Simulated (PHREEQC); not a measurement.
Consider water at 25 °C with 0.071 mol KH2PO4, 0.2 mol Na2CO3 and 3.6e-05 mol NaCl per kg of water. Closed to the air; pH follows from the charge balance.

The numbers come from PHREEQC with the ion-association model, phreeqc.dat.

Each row changes one thing in this solution. No solid was allowed to form.

```tsv
case	pH	ionic strength (mol/kgw)	Na+ (mol/kgw)	NaCO3- (mol/kgw)	HCO3- (mol/kgw)	HPO4-2 (mol/kgw)
as made	9.76	0.503	0.314	0.0722	0.0674	0.0596
diluted 10-fold with water	10.18	(withheld)	0.0367	0.00296	0.00733	0.00670
KH2PO4 from 0.071 to 0.0639 mol/kgw	9.83	0.491	0.312	(withheld)	0.0609	0.0536
Na2CO3 from 0.2 to 0.02 mol/kgw	6.59	0.133	0.0392	1.41e-6	0.0138	0.0243
0.0046 mol/kgw HBF4 added	9.56	0.500	0.323	0.0609	0.0869	0.0599
Na2CO3 from 0.2 to 0.4 mol/kgw	10.02	0.810	0.565	0.215	0.0664	0.0543
diluted 100-fold with water	10.27	0.00640	0.00394	5.41e-5	0.000921	0.000696
NaCl left out	9.76	0.503	0.314	0.0722	0.0674	0.0596
diluted 5-fold with water	10.08	0.116	0.0707	0.00831	0.0143	0.0131
```

Fill in the missing entries.


- diluted 10-fold with water, ionic strength (mol/kgw): 0.0605
- KH2PO4 from 0.071 to 0.0639 mol/kgw, NaCO3- (mol/kgw): 0.0762

The ionic strength passes 0.7 mol/kgw, the rough limit of the ion-association models, in Na2CO3 from 0.2 to 0.4 mol/kgw. Real BF4- forms and hydrolyses slowly; the run takes it at equilibrium.
